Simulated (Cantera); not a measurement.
A closed system holds: 1 mol SiC, 0.027 mol H2O, 1.7 mol H2, held at 1 atm.

Cantera equilibrium calculation (NASA polynomials, part measured and part estimated; ideal gas, pure solids and liquids). Candidate condensed phases: C, C6H6, C7H8, C8H18, H2O, Si, SiC, SiO2; 123 gas species. Gases not in the tables: Si2H6 and higher silanes. Rates play no part. All values below are at 2023 K.

Base state: H2 0.983, CO 0.00772, SiO 0.00765, H 0.00187, SiH2 7.11e-5, CH4 3.89e-5, Si 3.36e-5, SiH 2.16e-5 (mole fractions); condensed: SiC(s).

What changes in the equilibrium state with this change: 1.3 mol NH3 added?


```json
[
 {"species": "H2", "before": "0.983", "after": "0.842"},
 {"species": "N2", "before": "0", "after": "0.149"},
 {"species": "SiO", "before": "0.00765", "after": "0.00333"},
 {"species": "CO", "before": "0.00772", "after": "0.00287"},
 {"species": "HCN", "before": "0", "after": "0.000525"},
 {"species": "HNC", "before": "0", "after": "3.11e-5"},
 {"species": "CH4", "before": "3.89e-5", "after": "2.64e-5"},
 {"species": "Si", "before": "3.36e-5", "after": "3.64e-5"},
 {"species": "SiC(s), mol", "before": "0.986", "after": "0.985"}
]
```
Further candidate phases: Si2N2O, Si3N4.

What changes in the equilibrium state with this change: H2O from 0.027 to 0.052 mol?


```tsv
species	before	after
H2	0.983	0.969
CO	0.00772	0.0144
SiO	0.00765	0.0144
H2O	8.27e-6	1.53e-5
CH4	3.89e-5	3.78e-5
SiC(s), mol	0.986	0.974
```
